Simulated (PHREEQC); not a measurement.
# Brine: an equilibrium model

Make-up at 5 °C: 0.47 mol H2SO4 and 3.4 mol KCl per kg of water. It is in equilibrium with CO2 at log p = 0 (atm). Otherwise closed; pH follows from the charge balance.

Computed with PHREEQC (Pitzer model, pitzer.dat).

Problem. Give the saturation index SI = log(IAP/K) of Sylvite (KCl), Arcanite (K2SO4), before anything precipitates. Which could form?

Solution. Sylvite -0.07; Arcanite +0.16. Supersaturated: Arcanite. (pH -0.08.)

In brines, pH and single-ion activities rest on the MacInnes convention. At this temperature some constants are extrapolated from 25 °C, and those without enthalpy data are left unchanged.

A positive SI says that a solid can form, not how fast.
